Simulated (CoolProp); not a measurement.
A single-stage vapour-compression cycle with the fluid: evaporating at 206.15 K (dew point), condensing at 273.15 K (bubble point), superheat 8 K, subcooling 2 K, compressor efficiency 0.65, no pressure losses. The same conditions are run with several fluids, on thermodynamics alone (safety and materials aside).

The numbers come from the reference Helmholtz-energy equation of state of each fluid (R13: Platzer 1990; hydrogen sulfide: Lemmon 2006; hydrogen chloride: Thol 2018; fluoroethane (R161): Wu 2012; R143a: Lemmon and Jacobsen 2000; R1123: Akasaka 2020) in CoolProp. The equations of Platzer and Polt are older, rougher fits.

Q: Rank R13, hydrogen sulfide, hydrogen chloride, fluoroethane (R161), R143a, R1123 by cooling COP, highest first.

A: fluoroethane (R161) (1.53), R143a (1.47), hydrogen sulfide (1.45), R1123 (1.43), hydrogen chloride (1.34), R13 (1.27)

| fluid | pressure ratio | discharge temperature (K) | refrigerating effect (kJ/kg) | volumetric capacity (kJ/m³) |
|---|---|---|---|---|
| R13 | 9.56 | 332.5 | 79.6 | 1020 |
| hydrogen sulfide | 14.5 | 506.8 | 431 | 597 |
| hydrogen chloride | 10.2 | 510.2 | 314 | 1720 |
| fluoroethane (R161) | 20.9 | 391.3 | 333 | 190 |
| R143a | 17.3 | 341.2 | 157 | 271 |
| R1123 | 14.6 | 349.9 | 147 | 519 |
